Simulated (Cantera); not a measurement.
Cantera with NASA thermochemical tables; ideal gases at 1 bar, condensed phases pure. Values are per mole of reaction as written; species without (g) are pure solids or liquids, kept so even where they would boil at 1 bar.

4 NO(g) + 10 H(g) + 2 Cr₂O₃ = 5 H₂O₂(g) + 4 CrN

```json
[
 {"T (K)": "375", "ΔH° (kJ)": "-1436.5", "ΔS° (J/K)": "-861.0", "ΔG° (kJ)": "-1113.7", "log10 K": "155.12"},
 {"T (K)": "575", "ΔH° (kJ)": "?", "ΔS° (J/K)": "?", "ΔG° (kJ)": "?", "log10 K": "?"},
 {"T (K)": "775", "ΔH° (kJ)": "-1479.6", "ΔS° (J/K)": "-941.0", "ΔG° (kJ)": "-750.4", "log10 K": "50.57"},
 {"T (K)": "975", "ΔH° (kJ)": "?", "ΔS° (J/K)": "?", "ΔG° (kJ)": "?", "log10 K": "?"},
 {"T (K)": "1175", "ΔH° (kJ)": "?", "ΔS° (J/K)": "?", "ΔG° (kJ)": "?", "log10 K": "?"}
]
```

Complete the blanks.


- 575, ΔH° (kJ): -1460.0
- 575, ΔS° (J/K): -911.6
- 575, ΔG° (kJ): -935.8
- 575, log10 K: 85.01
- 975, ΔH° (kJ): -1496.2
- 975, ΔS° (J/K): -960.1
- 975, ΔG° (kJ): -560.1
- 975, log10 K: 30.01
- 1175, ΔH° (kJ): -1509.9
- 1175, ΔS° (J/K): -972.9
- 1175, ΔG° (kJ): -366.7
- 1175, log10 K: 16.30
